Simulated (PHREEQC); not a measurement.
PHREEQC input (ion-association model, wateq4f.dat):

```
SOLUTION 1
  temp 25
  units mmol/kgw
  pH 7 charge
  N(5) 36
  Pb 18
  Cl 67
  Ca 33
END
```

Output (species under 1e-10 mol/kgw left out):

```
Initial solution 1.

-----------------------------Solution composition------------------------------

	Elements           Molality       Moles

	Ca                3.300e-02   3.300e-02
	Cl                6.700e-02   6.700e-02
	N(5)              3.600e-02   3.600e-02
	Pb                1.800e-02   1.800e-02

----------------------------Description of solution----------------------------

                                       pH  =   3.090      Charge balance
                                       pe  =   4.000
                        Activity of water  =   0.998
                 Ionic strength (mol/kgw)  =   1.357e-01
                       Mass of water (kg)  =   1.000e+00
                 Total alkalinity (eq/kg)  =  -1.000e-03
                       Temperature (°C)  =  25.00
                  Electrical balance (eq)  =   3.148e-14
 Percent error, 100*(Cat-|An|)/(Cat+|An|)  =   0.00
                               Iterations  =   6
                                  Total H  = 1.110134e+02
                                  Total O  = 5.561422e+01

----------------------------Distribution of species----------------------------

                                               Log       Log       Log    mole V
   Species          Molality    Activity  Molality  Activity     Gamma  cm³/mol

   H+              1.000e-03   8.131e-04    -3.000    -3.090    -0.090      0.00
   H2O             5.551e+01   9.975e-01     1.744    -0.001     0.000     18.07
Ca            3.300e-02
   Ca+2            3.300e-02   1.182e-02    -1.481    -1.927    -0.446     (0)
Cl            6.700e-02
   Cl-             5.915e-02   4.386e-02    -1.228    -1.358    -0.130     (0)
   PbCl+           7.064e-03   5.402e-03    -2.151    -2.267    -0.117     (0)
   PbCl2           3.639e-04   3.755e-04    -3.439    -3.425     0.014     (0)
   PbCl3-          1.711e-05   1.308e-05    -4.767    -4.883    -0.117     (0)
   PbCl4-2         8.031e-07   2.745e-07    -6.095    -6.561    -0.466     (0)
N(5)          3.600e-02
   NO3-            3.450e-02   2.511e-02    -1.462    -1.600    -0.138     (0)
   PbNO3+          1.503e-03   1.149e-03    -2.823    -2.940    -0.117     (0)
Pb            1.800e-02
   Pb+2            9.051e-03   3.094e-03    -2.043    -2.509    -0.466     (0)
   PbCl+           7.064e-03   5.402e-03    -2.151    -2.267    -0.117     (0)
   PbNO3+          1.503e-03   1.149e-03    -2.823    -2.940    -0.117     (0)
   PbCl2           3.639e-04   3.755e-04    -3.439    -3.425     0.014     (0)
   PbCl3-          1.711e-05   1.308e-05    -4.767    -4.883    -0.117     (0)
   PbCl4-2         8.031e-07   2.745e-07    -6.095    -6.561    -0.466     (0)
   PbOH+           9.679e-08   7.401e-08    -7.014    -7.131    -0.117     (0)
   Pb2OH+3         5.737e-08   5.126e-09    -7.241    -8.290    -1.049     (0)

------------------------------Saturation indices-------------------------------

  Phase               SI** log IAP   log K(298 K,   1 atm)

  Cotunnite        -0.46     -5.23   -4.77  PbCl2
  H2(g)           -14.18    -17.33   -3.15  H2
  H2O(g)           -1.51     -0.00    1.51  H2O
  Litharge         -9.05      3.67   12.72  PbO
  Massicot         -9.24      3.67   12.91  PbO
  Minium          -48.50     25.19   73.69  Pb3O4
  O2(g)           -54.83    -57.72   -2.89  O2
  Pb(OH)2          -4.48      3.67    8.15  Pb(OH)2
  Pb2O(OH)2       -18.86      7.34   26.20  PbO:Pb(OH)2
  Pb2O3           -39.52     21.52   61.04  Pb2O3
  PbMetal         -14.78    -10.51    4.27  Pb
  PbO:0.3H2O       -9.31      3.67   12.98  PbO:0.33H2O
  Plattnerite     -31.45     17.85   49.30  PbO2
  Portlandite     -18.55      4.25   22.80  Ca(OH)2

**For a gas, SI = log10(fugacity). Fugacity = pressure * phi / 1 atm.
  For ideal gases, phi = 1.
```

Precipitation was switched off in this run. Complexes and solids missing from the database can't appear. Rows of some solids may be left out of the saturation table. The pe isn't typed and stays at its default of 4, so the indices of metals, sulfur and redox gases mean little.
